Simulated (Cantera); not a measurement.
## Dilute partial oxidation

An isothermal, constant-pressure homogeneous reactor starts with C₂H₆ : O₂ : N₂ = 0.014 : 0.0067 : 1 (molar parts), equivalence ratio 7.3, at 1000 K and 12.0 bar.

Model: GRI-Mech 3.0 (53 species, 325 reactions), integrated in Cantera. GRI-Mech 3.0 stops at C3 and has no aromatics, soot or wall deposition, so with more carbon than oxygen in the feed, carbon stays in small species such as C2H2 where larger ones or solid carbon would form. The pressure lies above the range GRI-Mech 3.0 was tuned for (to about 10 atm).

```json
[
 {"t (s)": "3.00e-6", "x C₂H₆": "0.0137", "x O₂": "0.00656", "x HO₂": "<1e-12", "x NO₂": "<1e-12", "x HCO": "<1e-12"},
 {"t (s)": "1.75e-5", "x C₂H₆": "0.0137", "x O₂": "0.00656", "x HO₂": "2.42e-11", "x NO₂": "<1e-12", "x HCO": "<1e-12"},
 {"t (s)": "0.000102", "x C₂H₆": "0.0137", "x O₂": "0.00656", "x HO₂": "1.20e-9", "x NO₂": "<1e-12", "x HCO": "<1e-12"},
 {"t (s)": "0.000594", "x C₂H₆": "0.0137", "x O₂": "0.00656", "x HO₂": "1.71e-8", "x NO₂": "<1e-12", "x HCO": "<1e-12"},
 {"t (s)": "0.00346", "x C₂H₆": "0.0137", "x O₂": "0.00656", "x HO₂": "1.14e-7", "x NO₂": "<1e-12", "x HCO": "<1e-12"},
 {"t (s)": "0.0202", "x C₂H₆": "0.0137", "x O₂": "0.00656", "x HO₂": "5.68e-7", "x NO₂": "<1e-12", "x HCO": "<1e-12"},
 {"t (s)": "0.118", "x C₂H₆": "0.0136", "x O₂": "0.00651", "x HO₂": "2.37e-6", "x NO₂": "<1e-12", "x HCO": "<1e-12"},
 {"t (s)": "0.686", "x C₂H₆": "0.00319", "x O₂": "1.16e-6", "x HO₂": "3.34e-9", "x NO₂": "<1e-12", "x HCO": "3.19e-11"},
 {"t (s)": "4.00", "x C₂H₆": "0.00221", "x O₂": "8.48e-12", "x HO₂": "<1e-12", "x NO₂": "<1e-12", "x HCO": "1.74e-12"}
]
```
x: mole fraction; the columns are a selection and need not sum to one.

Equilibrium at this temperature and pressure: C₂H₆ 2.78e-6, O₂ <1e-12, HO₂ <1e-12, NO₂ <1e-12, HCO <1e-12 (gas phase only).
